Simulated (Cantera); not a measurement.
An adiabatic, constant-volume homogeneous reactor starts with C2H4 : O2 : N2 = 1 : 4 : 10.8 (molar parts), equivalence ratio 0.75, at 1675 K and 1000000 Pa. Integrator tolerance rtol = 1e-08.

Computed with Cantera and GRI-Mech 3.0 (53 species, 325 reactions). GRI-Mech 3.0 was tuned for natural gas; its chemistry of ethylene as a main component is partial and can be far from experiment. Above 3000 K some thermodynamic fits are extrapolated.

**Question.** What does this change do: initial temperature 1675 to 1150 K?

**Answer.** 
```tsv
quantity	before	after
time of steepest temperature rise	2.05 µs	2.66 ms
temperature at 0.200 s	3273 K	3113 K
equilibrium temperature	3273 K	3113 K
x(C2H4) at 0.200 s	<1e-12 (gas-phase equilibrium <1e-12)	<1e-12 (gas-phase equilibrium <1e-12)
x(O2) at 0.200 s	0.0611 (gas-phase equilibrium 0.0611)	0.0593 (gas-phase equilibrium 0.0593)
x(C2H) at 0.200 s	<1e-12 (gas-phase equilibrium <1e-12)	<1e-12 (gas-phase equilibrium <1e-12)
x(NO) at 0.200 s	0.0314 (gas-phase equilibrium 0.0314)	0.0264 (gas-phase equilibrium 0.0264)
x(CO2) at 0.200 s	0.0691 (gas-phase equilibrium 0.0691)	0.0885 (gas-phase equilibrium 0.0885)
x(C2H2) at 0.200 s	<1e-12 (gas-phase equilibrium <1e-12)	<1e-12 (gas-phase equilibrium <1e-12)
```

**Question.** What does this change do: O2 4 to 2.1 parts?

**Answer.** 
| quantity | before | after |
|---|---|---|
| time of steepest temperature rise | 2.05 µs | 2.43 µs |
| temperature at 0.200 s | 3273 K | 3198 K |
| equilibrium temperature | 3273 K | 3198 K |
| x(C2H4) at 0.200 s | <1e-12 (gas-phase equilibrium <1e-12) | <1e-12 (gas-phase equilibrium <1e-12) |
| x(O2) at 0.200 s | 0.0611 (gas-phase equilibrium 0.0611) | 0.00237 (gas-phase equilibrium 0.00237) |
| x(C2H) at 0.200 s | <1e-12 (gas-phase equilibrium <1e-12) | <1e-12 (gas-phase equilibrium <1e-12) |
| x(NO) at 0.200 s | 0.0314 (gas-phase equilibrium 0.0314) | 0.00606 (gas-phase equilibrium 0.00606) |
| x(CO2) at 0.200 s | 0.0691 (gas-phase equilibrium 0.0691) | 0.0335 (gas-phase equilibrium 0.0335) |
| x(C2H2) at 0.200 s | <1e-12 (gas-phase equilibrium <1e-12) | <1e-12 (gas-phase equilibrium <1e-12) |
